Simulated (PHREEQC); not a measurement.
PHREEQC input (ion-association model, wateq4f.dat):

```
SOLUTION 1
  temp 25
  units mol/kgw
  pH 7 charge
  Cl 0.178
  Cd 0.089
END
```

Output (species under 1e-10 mol/kgw left out):

```
Initial solution 1.

-----------------------------Solution composition------------------------------

	Elements           Molality       Moles

	Cd                8.900e-02   8.900e-02
	Cl                1.780e-01   1.780e-01

----------------------------Description of solution----------------------------

                                       pH  =   5.407      Charge balance
                                       pe  =   4.000
                        Activity of water  =   0.997
                 Ionic strength (mol/kgw)  =   1.122e-01
                       Mass of water (kg)  =   1.000e+00
                 Total alkalinity (eq/kg)  =   5.691e-16
                       Temperature (°C)  =  25.00
                  Electrical balance (eq)  =  -4.733e-14
 Percent error, 100*(Cat-|An|)/(Cat+|An|)  =  -0.00
                               Iterations  =   9
                                  Total H  = 1.110124e+02
                                  Total O  = 5.550622e+01

----------------------------Distribution of species----------------------------

                                               Log       Log       Log    mole V
   Species          Molality    Activity  Molality  Activity     Gamma  cm³/mol

   H+              4.773e-06   3.917e-06    -5.321    -5.407    -0.086      0.00
   OH-             3.385e-09   2.548e-09    -8.470    -8.594    -0.123     (0)
   H2O             5.551e+01   9.969e-01     1.744    -0.001     0.000     18.07
Cd            8.900e-02
   CdCl+           5.725e-02   4.436e-02    -1.242    -1.353    -0.111     (0)
   Cd+2            1.831e-02   6.600e-03    -1.737    -2.180    -0.443     (0)
   CdCl2           1.268e-02   1.302e-02    -1.897    -1.886     0.011     (0)
   CdCl3-          7.460e-04   5.780e-04    -3.127    -3.238    -0.111     (0)
   CdOHCl          4.544e-06   4.663e-06    -5.343    -5.331     0.011     (0)
   CdOH+           1.803e-07   1.397e-07    -6.744    -6.855    -0.111     (0)
   Cd2OH+3         4.487e-08   4.516e-09    -7.348    -8.345    -0.997     (0)
Cl            1.780e-01
   Cl-             9.314e-02   7.038e-02    -1.031    -1.153    -0.122     (0)
   CdCl+           5.725e-02   4.436e-02    -1.242    -1.353    -0.111     (0)
   CdCl2           1.268e-02   1.302e-02    -1.897    -1.886     0.011     (0)
   CdCl3-          7.460e-04   5.780e-04    -3.127    -3.238    -0.111     (0)
   CdOHCl          4.544e-06   4.663e-06    -5.343    -5.331     0.011     (0)

------------------------------Saturation indices-------------------------------

  Phase               SI** log IAP   log K(298 K,   1 atm)

  Cd(gamma)       -23.77    -10.18   13.59  Cd
  Cd(OH)2          -5.02      8.63   13.65  Cd(OH)2
  Cd(OH)2(a)       -5.10      8.63   13.73  Cd(OH)2
  CdCl2            -3.81     -4.49   -0.68  CdCl2
  CdCl2:2.5H2O     -2.55     -4.49   -1.94  CdCl2:2.5H2O
  CdCl2:H2O        -2.78     -4.49   -1.71  CdCl2:H2O
  CdMetal         -23.67    -10.18   13.49  Cd
  CdOHCl           -1.45      2.07    3.52  CdOHCl
  H2(g)           -18.81    -21.96   -3.15  H2
  H2O(g)           -1.51     -0.00    1.51  H2O
  Monteponite      -5.14      8.63   13.77  CdO
  O2(g)           -45.56    -48.45   -2.89  O2

**For a gas, SI = log10(fugacity). Fugacity = pressure * phi / 1 atm.
  For ideal gases, phi = 1.
```

Precipitation was switched off in this run. Complexes and solids missing from the database can't appear. Rows of some solids may be left out of the saturation table. The pe isn't typed and stays at its default of 4, so the indices of metals, sulfur and redox gases mean little.
